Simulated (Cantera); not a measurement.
A freely propagating, adiabatic, planar premixed flame of 4.29 % C₂H₆, 19.3 % O₂, 72.6 % N₂, 3.86 % H₂, unburnt at 598 K and 0.651 atm; mixture-averaged transport, grid criteria slope 0.08 and curve 0.16, no radiation.

Computed with Cantera and GRI-Mech 3.0 (53 species, 325 reactions). Burning velocities carry a grid error of a few per cent, more on coarse grids.

x: mole fraction of selected species; z is measured from the peak of heat release.

| z (mm) | T (K) | u (m/s) | x C₂H₆ | x O₂ | x CO | x CH₂CO | x HCN | x OH |
|---|---|---|---|---|---|---|---|---|
| -1.20 | 598 | 1.66 | 0.0429 | 0.193 | 1.46e-6 | <1e-8 | <1e-8 | <1e-8 |
| -0.803 | 599 | 1.66 | 0.0430 | 0.193 | 2.71e-5 | 3.73e-8 | <1e-8 | <1e-8 |
| -0.602 | 604 | 1.67 | 0.0429 | 0.193 | 0.000115 | 2.13e-7 | <1e-8 | <1e-8 |
| -0.402 | 637 | 1.77 | 0.0425 | 0.191 | 0.000975 | 3.65e-6 | 1.37e-8 | 2.60e-7 |
| -0.201 | … | 2.59 | 0.0339 | 0.168 | 0.0109 | 0.000108 | 2.41e-7 | 3.22e-5 |
| -0.100 | … | 3.72 | 0.0168 | 0.133 | 0.0280 | 0.000421 | 7.62e-7 | 0.000318 |
| 0 | … | 4.88 | 0.00155 | 0.0885 | 0.0489 | 0.000604 | 1.71e-6 | 0.00275 |
| 0.100 | 1833 | 5.34 | 1.01e-5 | 0.0601 | 0.0512 | 0.000159 | 1.57e-6 | 0.00728 |
| 0.201 | 1875 | 5.45 | 1.75e-8 | 0.0485 | 0.0436 | 1.34e-5 | 7.14e-7 | 0.00970 |
| 0.402 | 1923 | 5.56 | <1e-8 | 0.0414 | 0.0328 | 5.20e-8 | 9.99e-8 | 0.0110 |
| 0.803 | 1987 | 5.71 | <1e-8 | 0.0378 | 0.0253 | <1e-8 | <1e-8 | 0.0114 |
| 1.61 | 2067 | 5.91 | <1e-8 | 0.0352 | 0.0216 | <1e-8 | <1e-8 | 0.0113 |
| 3.21 | 2155 | 6.13 | <1e-8 | 0.0325 | 0.0182 | <1e-8 | <1e-8 | 0.0105 |

Question: Fill in the missing entries.

Answer: 
- -0.201, T (K): 923
- -0.100, T (K): 1302
- 0, T (K): 1682
